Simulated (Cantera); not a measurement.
Source: NASA polynomial tables (part measured, part estimated), evaluated in Cantera. Values are per mole of reaction as written; species without (g) are pure solids or liquids, kept so even where they would boil at 1 bar.

3 HF(g) + 2 B + NF3(g) ⇌ 2 BF3(g) + NH3(g), with ΔH° = -1367.9 kJ and ΔS° = -92.5 J/K at 300 K.

Problem. How far is the shortcut ΔG° ≈ ΔH°(300 K) − T·ΔS°(300 K) from the full temperature-dependent value at 1573, 1623, 1673, 1723, 1773, 1823, 1873, 1923, 1973 K?

Solution. 
```
T (K)  shortcut (kJ)  full (kJ)  difference (kJ)  difference in log10 K
-----  -------------  ---------  ---------------  ---------------------
1573         -1222.4    -1192.9            -29.5                   0.98
1623         -1217.8    -1186.7            -31.2                   1.00
1673         -1213.2    -1180.4            -32.8                   1.02
1723         -1208.6    -1174.1            -34.4                   1.04
1773         -1203.9    -1167.8            -36.1                   1.06
1823         -1199.3    -1161.5            -37.8                   1.08
1873         -1194.7    -1155.2            -39.5                   1.10
1923         -1190.1    -1148.8            -41.2                   1.12
1973         -1185.4    -1142.5            -43.0                   1.14
```
The shortcut ignores the heat-capacity change of the reaction.
